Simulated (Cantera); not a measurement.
# Equilibrium for silicon carbide growth: (CH3)2SiCl2 + C2H2 + H2

Input: 1 mol (CH3)2SiCl2, 0.81 mol C2H2, 44 mol H2.

These are equilibrium values from Cantera (NASA tables, ideal gas, pure condensed phases), not measurements of a reactor. Candidate condensed phases: C, C6H6, C7H8, C8H18, Si, SiC; 109 gas species. The feed counts by its element totals alone. The tables' values for SiCl3 are old estimates. Rates play no part.

Stable condensed phases:

```
T in °C \ P in Pa
            100    320   1000   3200  10000  32000 100000
   2100       A      A      A      B      B      B      B
   2000       A      A      B      B      B      B      B
   1900       A      B      B      B      B      B      B
   1800       B      B      B      B      B      B      B
   1700       B      B      B      B      B      B      B
   1600       B      B      B      B      B      B      B
   1500       B      B      B      B      B      B      B
   1400       B      B      B      B      B      B      B
   1300       B      B      B      B      B      B      B
   1200       B      B      B      B      B      B      B
   1100       B      B      B      B      B      B      B
   1000       B      B      B      B      B      B      B
```

A: C; B: C + SiC.
